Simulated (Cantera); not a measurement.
Source: NASA polynomial tables (part measured, part estimated), evaluated in Cantera. Values are per mole of reaction as written; species without (g) are pure solids or liquids, kept so even where they would boil at 1 bar. VO, NbO: taken at fixed stoichiometry.

a) 2 V + O2(g) = 2 VO
b) V + O2(g) = 0.5 V2O4
c) 2 Nb + O2(g) = 2 NbO

Order these by ΔG° at 1848 K, most negative first.

a (-559 kJ), c (-512 kJ), b (-421 kJ)
